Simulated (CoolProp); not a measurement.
The fluid at 293.15 K and 2.68 MPa is throttled through a valve to 0.681 MPa with no heat exchange. The same conditions are run with several fluids, on thermodynamics alone (safety and materials aside).

Model: reference Helmholtz-energy equation of state of each fluid (hexamethyldisiloxane (MM): Thol 2016; CF3OCH3 (HFE-143m): Akasaka 2012; CH2F2 (R32): Tillner-Roth 1997; benzene: Thol 2012; R227EA: Lemmon 2016), in CoolProp.

| fluid | temperature change (K) | final phase | final density (kg/m³) |
|---|---|---|---|
| hexamethyldisiloxane (MM) | ? | liquid | 765 |
| CF3OCH3 (HFE-143m) | +0.2 | liquid | ? |
| CH2F2 (R32) | ? | ? | ? |
| benzene | ? | liquid | ? |
| R227EA | +0.2 | liquid | ? |

Q: Fill in the missing entries.

A: 
- hexamethyldisiloxane (MM), temperature change (K): +0.8
- CF3OCH3 (HFE-143m), final density (kg/m³): 1110
- CH2F2 (R32), temperature change (K): -25.4
- CH2F2 (R32), final phase: two-phase, vapour fraction 0.140
- CH2F2 (R32), final density (kg/m³): 120
- benzene, temperature change (K): +0.9
- benzene, final density (kg/m³): 878
- R227EA, final density (kg/m³): 1410
